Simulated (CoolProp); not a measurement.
Vapour-liquid equilibrium of R134a (1) + CF3OCH3 (HFE-143m) (2) at 20.25 °C; x and y are mole fractions of (1).

Computed with CoolProp (multi-fluid Helmholtz-energy mixture model, Tillner-Roth 1994 and Akasaka 2012; pair parameters Bell 2016).

```
x      bubble pressure (MPa)  y at the bubble point  dew pressure at overall composition x (MPa)  liquid density (mol/L)
-----  ---------------------  ---------------------  -------------------------------------------  ----------------------
0.05                  0.5043                  0.059                                       0.5034                   11.11
0.125                 0.5123                  0.144                                       0.5106                   11.17
0.2                   0.5199                  0.226                                            …                       …
0.275                 0.5269                  0.305                                       0.5243                   11.30
0.35                  0.5335                      …                                       0.5309                   11.36
0.425                 0.5397                  0.456                                       0.5372                   11.43
0.5                   0.5456                  0.530                                       0.5432                   11.50
0.575                 0.5510                  0.602                                       0.5490                   11.57
0.65                  0.5561                  0.673                                       0.5545                   11.64
0.725                      …                  0.744                                       0.5597                   11.72
0.8                   0.5655                  0.814                                       0.5646                   11.79
0.875                      …                  0.884                                       0.5692                   11.87
0.95                  0.5736                  0.954                                       0.5734                   11.95
```

Q: Complete the blanks.

A: 
- 0.2, dew pressure at overall composition x (MPa): 0.5175
- 0.2, liquid density (mol/L): 11.23
- 0.35, y at the bubble point: 0.381
- 0.725, bubble pressure (MPa): 0.5609
- 0.875, bubble pressure (MPa): 0.5697

No azeotrope shows between x = 0.05 and 0.95.

The pair parameters rest on a limited set of measurements; away from them the model extrapolates.
